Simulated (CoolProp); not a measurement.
A single-stage vapour-compression cycle with 1-butene: evaporating at 251.15 K (dew point), condensing at 297.15 K (bubble point), superheat 0 K, subcooling 5 K, compressor efficiency 0.6, no pressure losses. Each further row changes one setting.

The numbers come from the reference Helmholtz-energy equation of state, Lemmon 2005 in CoolProp. It is a short technical equation, of lower accuracy than the large ones.

| case | cooling COP | pressure ratio | discharge temperature (K) | refrigerating effect (kJ/kg) | volumetric capacity (kJ/m³) |
|---|---|---|---|---|---|
| as stated | ___ | 5.48 | 329.4 | 317 | 460 |
| evaporating temperature 256.15 K | 3.34 | 4.40 | 324.8 | ___ | ___ |
| condensing temperature 292.15 K | ___ | ___ | ___ | 328 | 476 |
| subcooling 10 K | 2.97 | 5.48 | 329.4 | 328 | 476 |
| superheat 10 K | 2.87 | 5.48 | 340.2 | 331 | 460 |
| compressor efficiency 0.5 | ___ | 5.48 | ___ | 317 | 460 |

Question: Fill in the missing entries.

Answer: 
- as stated, cooling COP: 2.86
- evaporating temperature 256.15 K, refrigerating effect (kJ/kg): 323
- evaporating temperature 256.15 K, volumetric capacity (kJ/m³): 575
- condensing temperature 292.15 K, cooling COP: 3.28
- condensing temperature 292.15 K, pressure ratio: 4.69
- condensing temperature 292.15 K, discharge temperature (K): 322.2
- compressor efficiency 0.5, cooling COP: 2.39
- compressor efficiency 0.5, discharge temperature (K): 342.1
